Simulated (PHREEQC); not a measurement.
Part of a PHREEQC output (ion-association model, phreeqc.dat) (species under 1e-09 mol/kgw left out):

```
Initial solution 1.

-----------------------------Solution composition------------------------------

	Elements           Molality       Moles

	Cl                1.400e-01   1.400e-01
	S(6)              5.100e-03   5.100e-03
	Zn                5.100e-03   5.100e-03

----------------------------Description of solution----------------------------

                                       pH  =   0.971      Charge balance
                                       pe  =   4.000
    Specific Conductance (µS/cm,  85°C)  = 122851
                        Density (g/cm³)  =   0.97189
                               Volume (L)  =   1.03502
                        Activity of water  =   0.995
                 Ionic strength (mol/kgw)  =   1.452e-01
                       Mass of water (kg)  =   1.000e+00
                 Total alkalinity (eq/kg)  =  -1.400e-01
                       Temperature (°C)  =  85.00
                  Electrical balance (eq)  =  -2.216e-15
 Percent error, 100*(Cat-|An|)/(Cat+|An|)  =  -0.00
                               Iterations  =   9
                                  Total H  = 1.111524e+02
                                  Total O  = 5.552662e+01

----------------------------Distribution of species----------------------------

                                               Log       Log       Log    mole V
   Species          Molality    Activity  Molality  Activity     Gamma  cm³/mol

   H+              1.352e-01   1.069e-01    -0.869    -0.971    -0.102      0.00
   H2O             5.551e+01   9.952e-01     1.744    -0.002     0.000     18.60
Cl            1.400e-01
   Cl-             1.371e-01   9.760e-02    -0.863    -1.011    -0.147     17.67
   ZnCl+           2.374e-03   1.700e-03    -2.624    -2.770    -0.145     17.05
   ZnCl2           2.053e-04   2.123e-04    -3.688    -3.673     0.015     38.90
   ZnCl3-          4.383e-05   3.137e-05    -4.358    -4.503    -0.145     18.18
   ZnCl4-2         7.818e-06   2.280e-06    -5.107    -5.642    -0.535    149.82
S(6)          5.100e-03
   HSO4-           4.832e-03   3.547e-03    -2.316    -2.450    -0.134     41.74
   SO4-2           2.505e-04   7.210e-05    -3.601    -4.142    -0.541     16.89
   ZnSO4           1.717e-05   1.775e-05    -4.765    -4.751     0.015     16.55
   Zn(SO4)2-2      2.440e-08   7.082e-09    -7.613    -8.150    -0.537     15.50
Zn            5.100e-03
   Zn+2            2.452e-03   7.150e-04    -2.611    -3.146    -0.535    -27.59
   ZnCl+           2.374e-03   1.700e-03    -2.624    -2.770    -0.145     17.05
   ZnCl2           2.053e-04   2.123e-04    -3.688    -3.673     0.015     38.90
   ZnCl3-          4.383e-05   3.137e-05    -4.358    -4.503    -0.145     18.18
   ZnSO4           1.717e-05   1.775e-05    -4.765    -4.751     0.015     16.55
   ZnCl4-2         7.818e-06   2.280e-06    -5.107    -5.642    -0.535    149.82
   Zn(SO4)2-2      2.440e-08   7.082e-09    -7.613    -8.150    -0.537     15.50

------------------------------Saturation indices-------------------------------

  Phase               SI** log IAP   log K(358 K,   1 atm)

  H2(g)           -10.18    -13.31   -3.12  H2
  H2O(g)           -0.25     -0.00    0.25  H2O
  O2(g)           -46.54    -49.65   -3.11  O2
  Zn(OH)2(e)      -12.71     -1.21   11.50  Zn(OH)2

**For a gas, SI = log10(fugacity). Fugacity = pressure * phi / 1 atm.
  For ideal gases, phi = 1.
```

Question: What share of the Cl does its main species hold, and what mean charge does dissolved Cl carry?

Answer: Cl- holds 98 % of the Cl; over all its species the charge per Cl is -0.96.

No solid was allowed to form. At this temperature some constants are extrapolated from 25 °C, and those without enthalpy data are left unchanged. Rows of some solids may be left out of the saturation table. The pe isn't typed and stays at its default of 4, so the indices of metals, sulfur and redox gases mean little. Solids whose constants lack an enthalpy keep their 25 °C log K in the table.
